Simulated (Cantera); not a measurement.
A freely propagating, adiabatic, planar premixed flame of CH4 : H2 : O2 : N2 : H2O = 1 : 0.23 : 3.16 : 12 : 2.9 (molar parts), equivalence ratio 0.67, unburnt at 650 K and 368 Torr; mixture-averaged transport, grid criteria slope 0.08 and curve 0.16, no radiation.

Detailed kinetics in Cantera: GRI-Mech 3.0 (53 species, 325 reactions). Burning velocities carry a grid error of a few per cent, more on coarse grids.

x: mole fraction of selected species; z is measured from the peak of heat release.

```csv
z (mm),T (K),u (m/s),x CH4,x H2,x O2,x H2O2,x O,x CH2O
-3.14,650,0.770,0.0518,0.0118,0.164,3.54e-8,<1e-8,2.81e-7
-2.09,654,0.774,0.0516,0.0117,0.164,?,<1e-8,?
-1.57,662,0.784,0.0511,0.0116,0.163,1.27e-6,<1e-8,1.64e-5
-1.05,706,0.837,0.0486,0.0114,0.160,5.83e-6,6.24e-8,0.000107
-0.523,938,1.12,0.0356,0.0111,0.141,1.68e-5,6.95e-6,0.000544
-0.261,1197,1.43,0.0205,0.0108,0.116,1.23e-5,7.46e-5,0.000658
0,1463,1.75,0.00524,0.00928,0.0858,1.67e-6,0.000638,0.000382
0.261,1584,1.90,?,?,?,?,?,?
0.523,1634,1.95,1.78e-5,0.00515,0.0624,6.87e-7,0.00236,2.58e-6
1.05,1693,2.01,4.40e-8,0.00414,0.0585,4.96e-7,0.00202,<1e-8
2.09,1752,2.07,<1e-8,0.00268,0.0562,3.09e-7,0.00126,<1e-8
4.18,1794,2.12,<1e-8,0.00125,0.0551,1.74e-7,0.000573,<1e-8
8.36,1816,2.14,<1e-8,0.000475,0.0547,9.23e-8,0.000215,<1e-8
```

Task: Some entries are withheld; supply them.

Result: 
- -2.09, x H2O2: 3.67e-7
- -2.09, x CH2O: 3.99e-6
- 0.261, x CH4: 0.000405
- 0.261, x H2: 0.00651
- 0.261, x O2: 0.0682
- 0.261, x H2O2: 7.90e-7
- 0.261, x O: 0.00195
- 0.261, x CH2O: 5.05e-5
